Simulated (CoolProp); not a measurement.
The fluid at 271.56 K and 0.00429 MPa is compressed adiabatically to 0.0159 MPa with isentropic efficiency 0.9. The same conditions are run with several fluids, on thermodynamics alone (safety and materials aside).

Values from CoolProp's reference Helmholtz-energy equation of state of each fluid (tetrahydrofuran: Fiedler 2023; R141b: Lemmon 2006; R134a: Tillner-Roth 1994; isopentane: Lemmon 2006; 1-butene: Lemmon 2005).

Problem. Rank tetrahydrofuran, R141b, R134a, isopentane, 1-butene by work (kJ/kg), highest first.

Solution. 1-butene (62.5), tetrahydrofuran (49.0), isopentane (47.6), R134a (34.4), R141b (29.9)

```json
[
 {"fluid": "tetrahydrofuran", "final temperature (K)": "318.7", "final density (kg/m³)": "0.435"},
 {"fluid": "R141b", "final temperature (K)": "312.0", "final density (kg/m³)": "0.721"},
 {"fluid": "R134a", "final temperature (K)": "313.5", "final density (kg/m³)": "0.624"},
 {"fluid": "isopentane", "final temperature (K)": "301.8", "final density (kg/m³)": "0.460"},
 {"fluid": "1-butene", "final temperature (K)": "313.6", "final density (kg/m³)": "0.343"}
]
```
